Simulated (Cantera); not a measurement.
A freely propagating, adiabatic, planar premixed flame of 7.13 % C2H4, 19.5 % O2, 73.4 % N2, unburnt at 700 K and 0.602 atm; unity-Lewis-number transport, grid criteria slope 0.08 and curve 0.16, no radiation.

Computed with Cantera and GRI-Mech 3.0 (53 species, 325 reactions). GRI-Mech 3.0 was tuned for natural gas; its chemistry of ethylene as a main component is partial and can be far from experiment. Unity Lewis numbers drop preferential diffusion, which matters most where H2 and H carry the flame. Burning velocities carry a grid error of a few per cent, more on coarse grids.

Question: Predict: laminar burning velocity; thermal thickness; peak x(O); peak x(C2H2); peak x(H); peak x(CH2CO).

Answer: 
| Item | Value |
|---|---|
| laminar burning velocity | 265 cm/s |
| thermal thickness | 0.380 mm |
| peak x(O) | 0.0108 |
| peak x(C2H2) | 0.00278 |
| peak x(H) | 0.0217 |
| peak x(CH2CO) | 0.00316 |
